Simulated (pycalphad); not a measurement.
An equivalent pycalphad script:

```python
from pycalphad import Database, equilibrium, calculate, variables as v
import numpy as np
db = Database('COST507.tdb')
comps = ['TI', 'FE', 'SI', 'VA']
phases = ['BCC_B2', 'DIAMOND_A4', 'FCC_A1', 'FE2SI', 'FE5SI3', 'FESI', 'FESI2_H', 'FESI2_L', 'FETI', 'HCP_A3', 'LAVES_C14', 'LIQUID', 'SI2TI', 'SI3TI5', 'SI4TI5', 'SITI', 'SITI3']
eq = equilibrium(db, comps, phases, {v.X('FE'): 0.0329, v.X('SI'): 0.018, v.T: np.arange(2250, 499, -50), v.P: 101325, v.N: 1}, output=['HM', 'SM'])
```

Source of the numbers: pycalphad with the COST 507 light-alloy database (1999); pressure 1 atm. The database dates from 1999; later assessments differ in places, in temperatures and in the compounds included. Not assessed as a whole: an extrapolation from subsystems, which can miss ternary compounds. Phase fractions are per mole of atoms. Kinetics are ignored, which matters at the lower temperatures.

Results at three of the temperatures:

```
T = 2000.00 K, P = 101325 Pa, N = 1 mol of atoms
G = -133927 J/mol, H = 67958 J/mol, S = 100.94 J/(mol K)  (SER reference)
chemical potentials (J/mol): Ti -127014, Fe -226989, Si -328331
phase             fraction      x(Ti)      x(Fe)      x(Si)
LIQUID              1.0000     0.9491     0.0329     0.0180
```

```
T = 1600.00 K, P = 101325 Pa, N = 1 mol of atoms
G = -96636 J/mol, H = 39287 J/mol, S = 84.95 J/(mol K)  (SER reference)
chemical potentials (J/mol): Ti -91187, Fe -162118, Si -264237
phase             fraction      x(Ti)      x(Fe)      x(Si)
BCC_A2              1.0000     0.9491     0.0329     0.0180
```

```
T = 1000.00 K, P = 101325 Pa, N = 1 mol of atoms
G = -49825 J/mol, H = 18497 J/mol, S = 68.32 J/(mol K)  (SER reference)
chemical potentials (J/mol): Ti -44825, Fe -97098, Si -227058
phase             fraction      x(Ti)      x(Fe)      x(Si)
BCC_A2              0.5479     0.9326     0.0596     0.0079
HCP_A3              0.4046     0.9949   0.000656     0.0045
SITI3               0.0475     0.7500       none     0.2500
```

Changes of the phase set, refined by bisection:

```
T (K)        phases above        phases below
------  -----------------  ------------------
1849.8             liquid        bcc + liquid
1640.7       bcc + liquid                 bcc
1204.5                bcc         bcc + SITI3
1059.7        bcc + SITI3   bcc + hcp + SITI3
847.7   bcc + hcp + SITI3  FETI + hcp + SITI3
```

Database names, with the compositions (at.%) that they take in these runs: SITI3: Ti 75 Si 25; FETI: Ti 50 Fe 50. BCC_A2 is bcc; HCP_A3 is hcp. An entry "none" or "no" means that the model of the phase leaves that element out.
